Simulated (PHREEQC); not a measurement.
4.2 g of hydrous ferric oxide (600 m²/g; 0.2 weak and 0.005 strong sites per Fe, Dzombak-Morel constants, diffuse double layer) in 1 kg of water with 0.1 mol/kgw of an inert sodium salt and 8.2e-05 mol CuSO4 and 9.9e-05 mol ZnSO4, at 25 °C; the pH is set by adding NaOH or the inert anion's acid. O2 is buffered at 0.21 atm. The system is closed to CO2. Nothing may precipitate in this run.

Base run: PHREEQC, ion-association model, wateq4f.dat. Each further column changes one thing. The table gives S sorbed (%).

```json
[
 {"pH": "3", "base": "99.9", "no electrostatic term (-no_edl)": "0.9", "background salt from 0.1 to 0.01 mol/kgw": "100.0", "oxide from 4.2 to 21 g/kgw": "100.0", "0.0053 mol/kgw CdCl2 added": "99.9"},
 {"pH": "3.67", "base": "99.9", "no electrostatic term (-no_edl)": "0.9", "background salt from 0.1 to 0.01 mol/kgw": "100.0", "oxide from 4.2 to 21 g/kgw": "100.0", "0.0053 mol/kgw CdCl2 added": "99.8"},
 {"pH": "4.33", "base": "99.8", "no electrostatic term (-no_edl)": "0.9", "background salt from 0.1 to 0.01 mol/kgw": "100.0", "oxide from 4.2 to 21 g/kgw": "100.0", "0.0053 mol/kgw CdCl2 added": "99.7"},
 {"pH": "5", "base": "99.5", "no electrostatic term (-no_edl)": "0.9", "background salt from 0.1 to 0.01 mol/kgw": "100.0", "oxide from 4.2 to 21 g/kgw": "99.9", "0.0053 mol/kgw CdCl2 added": "99.3"},
 {"pH": "5.67", "base": "97.7", "no electrostatic term (-no_edl)": "0.9", "background salt from 0.1 to 0.01 mol/kgw": "99.8", "oxide from 4.2 to 21 g/kgw": "…", "0.0053 mol/kgw CdCl2 added": "97.3"},
 {"pH": "6.33", "base": "87.6", "no electrostatic term (-no_edl)": "1.0", "background salt from 0.1 to 0.01 mol/kgw": "97.6", "oxide from 4.2 to 21 g/kgw": "97.4", "0.0053 mol/kgw CdCl2 added": "88.8"},
 {"pH": "7.67", "base": "8.1", "no electrostatic term (-no_edl)": "1.5", "background salt from 0.1 to 0.01 mol/kgw": "…", "oxide from 4.2 to 21 g/kgw": "…", "0.0053 mol/kgw CdCl2 added": "…"},
 {"pH": "8.33", "base": "0.7", "no electrostatic term (-no_edl)": "1.4", "background salt from 0.1 to 0.01 mol/kgw": "…", "oxide from 4.2 to 21 g/kgw": "3.2", "0.0053 mol/kgw CdCl2 added": "20.7"},
 {"pH": "9", "base": "0.1", "no electrostatic term (-no_edl)": "0.8", "background salt from 0.1 to 0.01 mol/kgw": "0.1", "oxide from 4.2 to 21 g/kgw": "0.3", "0.0053 mol/kgw CdCl2 added": "4.4"},
 {"pH": "9.67", "base": "0.0", "no electrostatic term (-no_edl)": "0.3", "background salt from 0.1 to 0.01 mol/kgw": "0.0", "oxide from 4.2 to 21 g/kgw": "0.0", "0.0053 mol/kgw CdCl2 added": "0.8"},
 {"pH": "10.33", "base": "0.0", "no electrostatic term (-no_edl)": "0.1", "background salt from 0.1 to 0.01 mol/kgw": "0.0", "oxide from 4.2 to 21 g/kgw": "0.0", "0.0053 mol/kgw CdCl2 added": "0.1"},
 {"pH": "11", "base": "0.0", "no electrostatic term (-no_edl)": "0.0", "background salt from 0.1 to 0.01 mol/kgw": "0.0", "oxide from 4.2 to 21 g/kgw": "0.0", "0.0053 mol/kgw CdCl2 added": "0.0"}
]
```

Task: Some entries are withheld; supply them.

Result: 
- 5.67, oxide from 4.2 to 21 g/kgw: 99.6
- 7.67, background salt from 0.1 to 0.01 mol/kgw: 18.3
- 7.67, oxide from 4.2 to 21 g/kgw: 28.7
- 7.67, 0.0053 mol/kgw CdCl2 added: 53.0
- 8.33, background salt from 0.1 to 0.01 mol/kgw: 1.3

The database's constant for dissolved Cu(OH)2 is higher than later reviews accept. The oxide is taken as insoluble; below pH 4 it would dissolve. In at least one series the solution becomes supersaturated in solids that the run did not let form, among them Cu(OH)2, Zn(OH)2-e.
